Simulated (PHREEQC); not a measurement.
PHREEQC input (Pitzer model, pitzer.dat):

```
SOLUTION 1
  temp 20
  units mol/kgw
  pH 7 charge
END
SELECTED_OUTPUT 1
  -reset false
  -pH true
  -pe true
  -ionic_strength true
  -water true
  -totals S Sr
  -molalities H+ Sr+2 SO4-2 OH- HSO4-
  -equilibrium_phases Celestite
PRINT
  -reset false
USE solution 1
REACTION_TEMPERATURE 1
  0 6.7 13.3 20 26.7 33.3 40 46.7 53.3 60 66.7 73.3 80 86.7 93.3 100
EQUILIBRIUM_PHASES 1
  Celestite 0 30
END
```

Selected output (columns that matter, 13 of 16 rows; T (°C) added in front):

```
T (°C)	pH	mu	S	Sr	m_H+	m_Sr+2	m_SO4-2	m_OH-	Celestite
0	7.4748	0.0028214	0.00070534	0.00070534	3.5526e-08	0.00070534	0.00070534	3.6473e-08	29.999
6.7	7.3369	0.0027173	0.00067932	0.00067932	4.8778e-08	0.00067932	0.00067932	5.0263e-08	29.999
13.3	7.2104	0.0026144	0.00065358	0.00065358	6.5238e-08	0.00065358	0.00065358	6.7513e-08	29.999
26.7	6.9793	0.0024051	0.00060125	0.00060125	1.1098e-07	0.00060125	0.00060125	1.1613e-07	29.999
33.3	6.8768	0.0023024	0.00057557	0.00057557	1.4044e-07	0.00057557	0.00057557	1.4796e-07	29.999
40	6.7798	0.0021988	0.00054967	0.00054967	1.7551e-07	0.00054967	0.00054966	1.8641e-07	29.999
53.3	6.6064	0.0019962	0.00049899	0.00049899	2.6135e-07	0.00049899	0.00049897	2.8331e-07	30
60	6.528	0.0018962	0.00047398	0.00047398	3.129e-07	0.00047398	0.00047395	3.4359e-07	30
66.7	6.4552	0.0017979	0.0004494	0.0004494	3.6984e-07	0.0004494	0.00044935	4.1224e-07	30
73.3	6.3886	0.001703	0.00042566	0.00042566	4.3085e-07	0.00042566	0.00042561	4.8853e-07	30
80	6.3261	0.0016089	0.00040212	0.00040212	4.9725e-07	0.00040212	0.00040204	5.7524e-07	30
93.3	6.2165	0.0014293	0.00035721	0.00035721	6.3927e-07	0.00035721	0.00035707	7.7695e-07	30
100	6.1683	0.0013429	0.0003356	0.0003356	7.139e-07	0.0003356	0.00033542	8.9448e-07	30
```

Constants without temperature data keep their 25 °C values here.
